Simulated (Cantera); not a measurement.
Cantera with NASA thermochemical tables; ideal gases at 1 bar, condensed phases pure. Values are per mole of reaction as written; species without (g) are pure solids or liquids, kept so even where they would boil at 1 bar. VO: taken at fixed stoichiometry.

**Question.** Between 900 and 1900 K, where is each reaction favourable under standard conditions?
- 0.6667 Cr + O2(g) → 0.6667 CrO3(g)
- 2 V + O2(g) → 2 VO
- 4 Li + O2(g) → 2 Li2O

**Answer.** 
- 0.6667 Cr + O2(g) → 0.6667 CrO3(g): ΔG° is -155 kJ at 900 K and -105 kJ at 1900 K; it stays negative (K > 1). ΔH° is -206 kJ and ΔS° -53 J/K at 1900 K.
- 2 V + O2(g) → 2 VO: ΔG° is -704 kJ at 900 K and -551 kJ at 1900 K; it stays negative (K > 1). ΔH° is -822 kJ and ΔS° -143 J/K at 1900 K.
- 4 Li + O2(g) → 2 Li2O: ΔG° is -960 kJ at 900 K and -697 kJ at 1900 K; it stays negative (K > 1). ΔH° is -1059 kJ and ΔS° -190 J/K at 1900 K.
